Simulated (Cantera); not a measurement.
Source: NASA polynomial tables (part measured, part estimated), evaluated in Cantera. Values are per mole of reaction as written; species without (g) are pure solids or liquids, kept so even where they would boil at 1 bar.

Problem. Between 1125 and 1275 K, where is each reaction favourable under standard conditions?
- 3 SO2(g) + 6 Na(g) → 3 Na2S + 2 O3(g)
- 6 Na2SO4 → 8 O3(g) + 3 S2(g) + 12 Na

Solution. 
- 3 SO2(g) + 6 Na(g) → 3 Na2S + 2 O3(g): ΔG° is 386 kJ at 1125 K and 500 kJ at 1275 K; it stays positive (K < 1). ΔH° is -442 kJ and ΔS° -738 J/K at 1275 K.
- 6 Na2SO4 → 8 O3(g) + 3 S2(g) + 12 Na: ΔG° is 7333 kJ at 1125 K and 7042 kJ at 1275 K; it stays positive (K < 1). ΔH° is 9464 kJ and ΔS° 1900 J/K at 1275 K.
